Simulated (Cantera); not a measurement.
Charge: 1 mol SiH4, 0.8 mol N2O, 120 mol N2.

Equilibrium computed with Cantera from the NASA thermochemical tables; the gas is ideal and each condensed phase is pure. Candidate condensed phases: H2O, Si, SiO2, Si2N2O, Si3N4; 35 gas species. Mutual solubility and eutectic melting of coexisting phases are not modelled. The tables hold silica as quartz up to 1696 K and as liquid above; real silica turns to tridymite and cristobalite and melts near 1996 K. Rates play no part.

**Question.** What condenses at these points (T in K, P in Pa): (1825, 8400); (1125, 710); (1825, 210); (1425, 8400); (1725, 710); (1625, 17); (1525, 210); (1725, 8400)?

**Answer.** 
| T (K) | P in Pa | condensed phases | Si condensed (%) |
|---|---|---|---|
| 1825 | 8400 | Si2N2O | 39.7 |
| 1125 | 710 | SiO2 + Si2N2O | 100.0 |
| 1825 | 210 | gas only | 0.0 |
| 1425 | 8400 | SiO2 + Si2N2O | 99.9 |
| 1725 | 710 | Si3N4 | 19.0 |
| 1625 | 17 | Si | 7.5 |
| 1525 | 210 | Si2N2O | 40.0 |
| 1725 | 8400 | Si2N2O | 40.0 |
